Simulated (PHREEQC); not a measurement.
PHREEQC input (ion-association model, phreeqc.dat):

```
SOLUTION 1
  temp 35
  units mol/kgw
  pH 7 charge
  Cl 0.00024
  Pb 0.00012
  N(5) 0.0008
END
```

Output (species under 1e-08 mol/kgw left out):

```
Initial solution 1.

-----------------------------Solution composition------------------------------

	Elements           Molality       Moles

	Cl                2.400e-04   2.400e-04
	N(5)              8.000e-04   8.000e-04
	Pb                1.200e-04   1.200e-04

----------------------------Description of solution----------------------------

                                       pH  =   3.113      Charge balance
                                       pe  =   4.000
    Specific Conductance (µS/cm,  35°C)  = 447
                        Density (g/cm³)  =   0.99409
                               Volume (L)  =   1.00603
                        Activity of water  =   1.000
                 Ionic strength (mol/kgw)  =   1.155e-03
                       Mass of water (kg)  =   1.000e+00
                 Total alkalinity (eq/kg)  =  -8.000e-04
                       Temperature (°C)  =  35.00
                  Electrical balance (eq)  =   4.072e-19
 Percent error, 100*(Cat-|An|)/(Cat+|An|)  =   0.00
                               Iterations  =   7
                                  Total H  = 1.110132e+02
                                  Total O  = 5.550862e+01

----------------------------Distribution of species----------------------------

                                               Log       Log       Log    mole V
   Species          Molality    Activity  Molality  Activity     Gamma  cm³/mol

   H+              8.000e-04   7.710e-04    -3.097    -3.113    -0.016      0.00
   H2O             5.551e+01   1.000e+00     1.744    -0.000     0.000     18.12
Cl            2.400e-04
   Cl-             2.388e-04   2.297e-04    -3.622    -3.639    -0.017     18.26
   PbCl+           1.216e-06   1.170e-06    -5.915    -5.932    -0.017      8.27
N(5)          8.000e-04
   NO3-            7.988e-04   7.680e-04    -3.098    -3.115    -0.017     30.31
   PbNO3+          1.189e-06   1.143e-06    -5.925    -5.942    -0.017     (0)
Pb            1.200e-04
   Pb+2            1.176e-04   1.007e-04    -3.930    -3.997    -0.068    -15.67
   PbCl+           1.216e-06   1.170e-06    -5.915    -5.932    -0.017      8.27
   PbNO3+          1.189e-06   1.143e-06    -5.925    -5.942    -0.017     (0)

------------------------------Saturation indices-------------------------------

  Phase               SI** log IAP   log K(308 K,   1 atm)

  H2(g)           -14.30    -17.42   -3.12  H2
  H2O(g)           -1.26     -0.00    1.26  H2O
  O2(g)           -51.46    -54.42   -2.96  O2
  Pb(OH)2          -5.59      2.23    7.82  Pb(OH)2

**For a gas, SI = log10(fugacity). Fugacity = pressure * phi / 1 atm.
  For ideal gases, phi = 1.
```

Precipitation was switched off in this run. Complexes and solids missing from the database can't appear. Rows of some solids may be left out of the saturation table. The pe isn't typed and stays at its default of 4, so the indices of metals, sulfur and redox gases mean little. Solids whose constants lack an enthalpy keep their 25 °C log K in the table.
